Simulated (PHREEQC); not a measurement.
PHREEQC input (ion-association model, wateq4f.dat):

```
SOLUTION 1
  temp 90
  units mmol/kgw
  pH 7 charge
  S(6) 1.965
  Fe(2) 0.63
  Mg 0.035
END
```

Output (species under 1e-08 mol/kgw left out):

```
Initial solution 1.

-----------------------------Solution composition------------------------------

	Elements           Molality       Moles

	Fe(2)             6.300e-04   6.300e-04
	Mg                3.500e-05   3.500e-05
	S(6)              1.965e-03   1.965e-03

----------------------------Description of solution----------------------------

                                       pH  =   2.768      Charge balance
                                       pe  =   4.000
                        Activity of water  =   1.000
                 Ionic strength (mol/kgw)  =   4.461e-03
                       Mass of water (kg)  =   1.000e+00
                 Total alkalinity (eq/kg)  =  -2.600e-03
                       Temperature (°C)  =  90.00
                  Electrical balance (eq)  =   2.308e-13
 Percent error, 100*(Cat-|An|)/(Cat+|An|)  =   0.00
                               Iterations  =   6
                                  Total H  = 1.110150e+02
                                  Total O  = 5.551408e+01

----------------------------Distribution of species----------------------------

                                               Log       Log       Log    mole V
   Species          Molality    Activity  Molality  Activity     Gamma  cm³/mol

   H+              1.839e-03   1.707e-03    -2.735    -2.768    -0.032      0.00
   H2O             5.551e+01   9.999e-01     1.744    -0.000     0.000     18.66
Fe(2)         6.300e-04
   Fe+2            4.959e-04   3.613e-04    -3.305    -3.442    -0.138     (0)
   FeSO4           1.308e-04   1.309e-04    -3.883    -3.883     0.000     (0)
   FeHSO4+         3.293e-06   3.032e-06    -5.482    -5.518    -0.036     (0)
Mg            3.500e-05
   Mg+2            2.307e-05   1.678e-05    -4.637    -4.775    -0.138     (0)
   MgSO4           1.193e-05   1.195e-05    -4.923    -4.923     0.000     (0)
S(6)          1.965e-03
   SO4-2           1.062e-03   7.681e-04    -2.974    -3.115    -0.141     (0)
   HSO4-           7.574e-04   6.980e-04    -3.121    -3.156    -0.035     (0)
   FeSO4           1.308e-04   1.309e-04    -3.883    -3.883     0.000     (0)
   MgSO4           1.193e-05   1.195e-05    -4.923    -4.923     0.000     (0)
   FeHSO4+         3.293e-06   3.032e-06    -5.482    -5.518    -0.036     (0)

------------------------------Saturation indices-------------------------------

  Phase               SI** log IAP   log K(363 K,   1 atm)

  Brucite         -12.52      0.76   13.28  Mg(OH)2
  Epsomite         -6.12     -7.89   -1.77  MgSO4:7H2O
  H2(g)           -13.54    -16.92   -3.38  H2
  H2O(g)           -0.13     -0.00    0.13  H2O
  Melanterite      -4.87     -6.56   -1.69  FeSO4:7H2O
  O2(g)           -38.21    -41.32   -3.11  O2

**For a gas, SI = log10(fugacity). Fugacity = pressure * phi / 1 atm.
  For ideal gases, phi = 1.
```

This is a speciation only: nothing precipitates in the calculation. Away from 25 °C the constants follow the database's enthalpies or fits; those with neither stay at their 25 °C values. Rows of some solids may be left out of the saturation table. The pe isn't typed and stays at its default of 4, so the indices of metals, sulfur and redox gases mean little. Solids whose constants lack an enthalpy keep their 25 °C log K in the table.
